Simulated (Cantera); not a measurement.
Feed: 1 mol CH₄, a varied amount of CO₂, 0.36 mol N₂, held at 2098 K and 42.0 Pa.

These are equilibrium values from Cantera (NASA tables, ideal gas, pure condensed phases), not measurements of a reactor. Candidate condensed phases: C, C₆H₆, C₇H₈, C₈H₁₈, H₂O; 136 gas species. Kinetics and transport are ignored.

Task: At 4.3 mol CO₂, list the 4 most abundant gas species with their mole fractions, and the condensed phases.

Result: CO 0.442, CO₂ 0.226, H₂O 0.163, H₂ 0.0645. Condensed: gas only.
